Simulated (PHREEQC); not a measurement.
Make-up at 25 °C: 0.019 mol/kgw SrCl2, 0.18 mol/kgw Na2SO4 and 0.097 mol/kgw NaCl. Closed to the air; pH follows from the charge balance.

Computed with PHREEQC (ion-association model, phreeqc.dat).

```json
[
 {"quantity": "pH", "before": "7.22", "after": "6.97"},
 {"quantity": "ionic strength (mol/kgw)", "before": "0.555", "after": "0.154"},
 {"quantity": "Na+ (mol/kgw)", "before": "0.407", "after": "0.0970"},
 {"quantity": "Sr+2 (mol/kgw)", "before": "0.00938", "after": "0.0190"},
 {"quantity": "SrOH+ (mol/kgw)", "before": "2.95e-9", "after": "4.16e-9"},
 {"quantity": "SI of Halite (NaCl)", "before": "-3.17", "after": "-3.71"}
]
```

Problem. What was changed between the two runs?
A. Na2SO4 replaced by NaHS at the same molality
B. NaCl from 0.097 to 0.97 mol/kgw
C. Na2SO4 left out
D. NaCl replaced by FeCl2 at the same molality
E. temperature from 25 to 85 °C

Solution. C, Na2SO4 left out

No solid was allowed to form. Some of these states are supersaturated (in Celestite, for instance).
